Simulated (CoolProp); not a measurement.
The fluid at 298.15 K and 0.147 MPa is compressed adiabatically to 1.16 MPa with isentropic efficiency 0.9. The same conditions are run with several fluids, on thermodynamics alone (safety and materials aside).

Computed with CoolProp (reference Helmholtz-energy equation of state of each fluid (1-butene: Lemmon 2005; nitrogen: Span 2000; chloromethane (R40): Thol 2014; R404A: Lemmon 2003)). Blends and air are pseudo-pure fits.

**Question.** Rank 1-butene, nitrogen, chloromethane (R40), R404A by work (kJ/kg), highest first.

**Answer.** nitrogen (277), chloromethane (R40) (133), 1-butene (102), R404A (61.4)

```
fluid                final temperature (K)  final density (kg/m³)
-------------------  ---------------------  ---------------------
1-butene                             374.4                   25.1
nitrogen                             562.1                   6.92
chloromethane (R40)                  452.0                   16.4
R404A                                373.0                   40.1
```
